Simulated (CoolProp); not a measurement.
R1234ze(E) at 402.7 K and 6.77 MPa flows at 5.1 m/s in a round tube of 4.6 mm bore and 0.25 µm roughness, fully developed (64/Re and Nu = 3.66 if laminar; Colebrook and Gnielinski if turbulent). Each further row changes one setting.

Model: reference Helmholtz-energy equation of state, Thol 2016, in CoolProp.

```json
[
 {"case": "as stated", "Reynolds number": "280000", "Darcy friction factor": "0.0152", "pressure drop (Pa/m)": "30500", "heat-transfer coefficient (W/(m² K))": "10000", "mass flow (kg/h)": "217"},
 {"case": "velocity 10.2 m/s", "Reynolds number": "561000", "Darcy friction factor": "0.0137", "pressure drop (Pa/m)": "___", "heat-transfer coefficient (W/(m² K))": "18400", "mass flow (kg/h)": "434"},
 {"case": "diameter 9.2 mm", "Reynolds number": "561000", "Darcy friction factor": "0.0133", "pressure drop (Pa/m)": "___", "heat-transfer coefficient (W/(m² K))": "___", "mass flow (kg/h)": "869"}
]
```

Some entries are withheld; supply them.


- velocity 10.2 m/s, pressure drop (Pa/m): 110000
- diameter 9.2 mm, pressure drop (Pa/m): 13400
- diameter 9.2 mm, heat-transfer coefficient (W/(m² K)): 8990

Viscosity comes from a separate model (Bell 2016), an estimate that may be off by 10 % or more. Thermal conductivity comes from a separate model (Perkins 2011).
